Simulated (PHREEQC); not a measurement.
Consider water at 25 °C with 0.0061 mol Pb(NO3)2, 0.0019 mol NaH2PO4 and 0.00058 mol NaCl per kg of water. Closed to the air; pH follows from the charge balance.

Model: ion-association model, wateq4f.dat, run in PHREEQC.

| quantity | before | after |
|---|---|---|
| pH | 4.86 | 5.05 |
| ionic strength (mol/kgw) | 0.0196 | 0.0176 |
| NO3- (mol/kgw) | 0.0117 | 0.0117 |
| Pb+2 (mol/kgw) | 0.00549 | 0.00547 |
| PbNO3+ (mol/kgw) | 0.000542 | 0.000553 |
| Cl- (mol/kgw) | 0.000515 | 0.000514 |
| SI of Pb(OH)2 (Pb(OH)2) | -0.93 | -0.53 |
| SI of Cotunnite (PbCl2) | -4.43 | -4.42 |

### Question
What was changed between the two runs?
A) Pb(NO3)2 from 0.0061 to 0.00915 mol/kgw
B) Pb(NO3)2 from 0.0061 to 0.061 mol/kgw
C) NaH2PO4 left out
D) diluted 10-fold with water

### Answer
C, NaH2PO4 left out

Precipitation was switched off in this run. Some of these states are supersaturated (in Clpyromorphite, Hxypyromorphite, for instance). H3PO4, which wateq4f.dat lacks, is added to it with the constant of phreeqc.dat. The database has no phosphate complexes of Pb.
